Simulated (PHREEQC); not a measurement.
# Brine: an equilibrium model

Make-up at 20 °C: 0.0012 mol/kgw MgCl2, 0.13 mol/kgw Na2SO4 and 1.4e-05 mol/kgw H4SiO4. Closed to the air; pH follows from the charge balance.

All values are PHREEQC results (Pitzer model, pitzer.dat), not measurements.

Each row changes one thing in this solution. Precipitation was switched off in this run.

```tsv
case	pH	MgOH+ (mol/kgw)	SI of Mirabilite (Na2SO4:10H2O)	SI of Thenardite (Na2SO4)
as made	7.26	5.31e-9	-1.76	-2.92
H4SiO4 left out	7.32	5.99e-9	-1.76	-2.92
Na2SO4 from 0.13 to 0.065 mol/kgw	7.22	5.70e-9	-2.42	-3.59
MgCl2 from 0.0012 to 0.00108 mol/kgw	7.27	4.79e-9	-1.76	-2.92
temperature from 20 to 55 °C	6.94	3.55e-8	-3.02	-2.78
diluted 10-fold with water	7.17	8.22e-10	-4.09	-5.27
0.018 mol/kgw LiOH added	12.23	0.000341	-1.77	-2.94
temperature from 20 to 35 °C	7.11	1.25e-8	-2.39	-2.86
```

Some of these states are supersaturated (in Brucite, for instance). Away from 25 °C the constants follow the database's enthalpies or fits; those with neither stay at their 25 °C values.
